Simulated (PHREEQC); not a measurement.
0.012 mol of Pyrite (FeS2) reacts with 1 kg of water holding 0.0084 mol/kgw HCl at 25 °C by the database's rate law, with log area 0.3 (m² per mol), exponents 0.67, 0.5 (O2) and -0.11 (H+). Oxygen is held at 0.21 atm. The system is closed to CO2. The run lets Fe(OH)3(a) precipitate or redissolve, and no other solid.

Base run: PHREEQC, ion-association model, phreeqc.dat. Each further column changes one thing. The table gives dissolved Fe (mol/kgw).

```tsv
time (s)	base	surface area ten times larger
1250000	5.34e-6	5.33e-5
3750000	1.60e-5	0.000159
5000000	2.14e-5	0.000212
7500000	3.20e-5	0.000317
1.00e7	4.27e-5	0.000422
1.12e7	4.80e-5	0.000473
1.38e7	5.87e-5	0.000577
1.62e7	6.93e-5	0.000679
1.75e7	7.46e-5	0.000730
2.00e7	8.52e-5	0.000832
```
